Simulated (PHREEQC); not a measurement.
Make-up at 10 °C: 0.0016 mol KH2PO4, 0.0001 mol Na2B4O7 and 0.0003 mol NaCl per kg of water. It is in equilibrium with CO2 at log p = -2 (atm). Otherwise closed; pH follows from the charge balance.

Equilibrium calculation in PHREEQC: ion-association model, wateq4f.dat.

* **pH**: 5.83
* **ionic strength**: 0.00217 mol/kgw
* **total alkalinity**: 0.200 meq/kg

| species | molality | activity | log γ |
|---|---|---|---|
| K+ | 0.00160 | 0.00152 | -0.022 |
| H2PO4- | 0.00153 | 0.00146 | -0.021 |
| CO2 | 0.000538 | 0.000538 | 0.000 |
| Na+ | 0.000500 | 0.000476 | -0.022 |
| H3BO3 | 0.000400 | 0.000400 | 0.000 |
| Cl- | 0.000300 | 0.000285 | -0.022 |
| HCO3- | 0.000132 | 0.000126 | -0.021 |
| HPO4-2 | 6.89e-5 | 5.65e-5 | -0.086 |
| H+ | 1.54e-6 | 1.47e-6 | -0.020 |

This is a speciation only: nothing precipitates in the calculation. H3PO4, which wateq4f.dat lacks, is added to it with the constant of phreeqc.dat. At this temperature some constants are extrapolated from 25 °C, and those without enthalpy data are left unchanged.
